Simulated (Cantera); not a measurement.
Input (Python, Cantera) and output of one run.

```python
import numpy as np
import cantera as ct

gas_names = """
    NO2 O3
""".split()
cond_names = """
    Zr(a) Zr(b) Zr(L) ZrN(s) ZrN(L)
""".split()


# ... load() reads the species with a 1 bar reference pressure and builds the phases ...
species = {s.name: s for s in load("nasa_gas.yaml", gas_names) + load("nasa_condensed.yaml", cond_names)}
# Each term lists the table entries of one substance; the one whose range holds T is used.
reactions = {
    '3 Zr + 3 NO2(g) = 3 ZrN + 2 O3(g)':
        [(-3, ['Zr(a)', 'Zr(b)', 'Zr(L)']), (-3, ['NO2']), (3, ['ZrN(s)', 'ZrN(L)']), (2, ['O3'])],
}


def pick(names, T):
    return next(species[n] for n in names if species[n].thermo.min_temp <= T <= species[n].thermo.max_temp)


results = []
for label, terms in reactions.items():
    print(label)
    print("     T/K   dH/kJ  dS/(J/K)   dG/kJ   log10 K")
    for T in [300, 1023, 1223, 1423, 1623, 1823]:
        used = [(nu, pick(names, T)) for nu, names in terms]
        dH = sum(nu * s.thermo.h(T) for nu, s in used) / 1e6
        dS = sum(nu * s.thermo.s(T) for nu, s in used) / 1e3
        dG = dH - T * dS / 1e3
        logK = -dG * 1e6 / (ct.gas_constant * T * np.log(10))
        results.append((label, T, dH, dS, dG, logK, [s.name for _, s in used]))
        print(f"{T:8g} {dH:8.1f} {dS:8.1f} {dG:8.1f} {logK:8.2f}")
```

Result:

```
3 Zr + 3 NO2(g) = 3 ZrN + 2 O3(g)
     T/K   dH/kJ  dS/(J/K)   dG/kJ   log10 K
     300   -914.7   -242.2   -842.0   146.61
    1023   -898.5   -215.0   -678.6    34.65
    1223   -906.7   -222.1   -635.0    27.12
    1423   -901.4   -218.1   -591.0    21.69
    1623   -895.5   -214.3   -547.7    17.63
    1823   -888.7   -210.3   -505.3    14.48
```

Standard-state values (1 bar) from the NASA 1993 polynomials, evaluated with Cantera. ZrN: taken at fixed stoichiometry. Condensed species are held in their standard states even where they would react or evaporate.
